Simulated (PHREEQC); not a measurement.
Predominance of Cd at 25 °C: total Cd 0.002 mol/kgw, S(6) 0.005, in an inert sodium salt; pH is set by adding NaOH or an inert acid, and the ionic strength runs from 0.12 to 0.27 mol/kgw over the map. No CO2 enters from the air. The second axis is pe, inside the stability field of water, with full redox equilibrium. Only these solids could form: Cd(OH)2, Greenockite, CdMetal.  Each point names the form that holds most of the Cd.

Computed with PHREEQC (ion-association model, wateq4f.dat).

**Question.** At pe = 5, how does the predominant form change with pH (grid from 1 to 13, step 1)?

**Answer.** Cd+2 at pH 1 to 8; Cd(OH)2 (solid) at pH 9 to 13.

**Question.** At pe = -8.5, how does the predominant form change with pH (grid from 9 to 13, step 1)?

**Answer.** Greenockite (solid) at pH 9 to 12; Cd(OH)2 (solid) at pH 13.

Phases and species missing from the database can't appear, and slow reactions may keep a real system off this map.
